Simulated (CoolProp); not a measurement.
A single-stage vapour-compression cycle with the fluid: evaporating at 325.15 K (dew point), condensing at 347.15 K (bubble point), superheat 10 K, subcooling 5 K, compressor efficiency 0.9, no pressure losses. The same conditions are run with several fluids, on thermodynamics alone (safety and materials aside).

Model: reference Helmholtz-energy equation of state of each fluid (neopentane: Lemmon 2006; R142b: Lemmon 2006; fluoroethane (R161): Wu 2012; R114: Platzer 1990; 1-butene: Lemmon 2005; R407C: Lemmon 2003), in CoolProp. The equations of Platzer and Polt are older, rougher fits. Blends and air are pseudo-pure fits.

```csv
fluid,cooling COP,pressure ratio,discharge temperature (K),refrigerating effect (kJ/kg),volumetric capacity (kJ/m³)
neopentane,12.4,1.72,350.3,256,2760
R142b,12.1,1.69,357.7,168,5050
fluoroethane (R161),11.1,1.60,364.3,262,10600
R114,12.3,1.72,352.2,106,3450
1-butene,12.2,1.68,356.2,304,4390
R407C,8.54,1.78,368.1,129,11300
```
